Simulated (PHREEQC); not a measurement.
A solution holds 6 mol NaCl and 0.017 mol H3BO3 per kg of water, at 22 °C. Closed to the air; pH follows from the charge balance.

All values are PHREEQC results (Pitzer model, pitzer.dat), not measurements.

```json
[
 {"quantity": "pH", "before": "4.54", "after": "5.63"},
 {"quantity": "B(OH)4- (mol/kgw)", "before": "3.80e-6", "after": "2.30e-6"},
 {"quantity": "SI of Boric_acid,s (B(OH)3)", "before": "-1.77", "after": "-2.45"}
]
```

Question: Which change was made?
A) diluted 100-fold with water
B) diluted 5-fold with water
C) H3BO3 from 0.017 to 0.0153 mol/kgw
D) diluted 2-fold with water
E) NaCl left out

Answer: B, diluted 5-fold with water

No solid was allowed to form. In brines, pH and single-ion activities rest on the MacInnes convention.
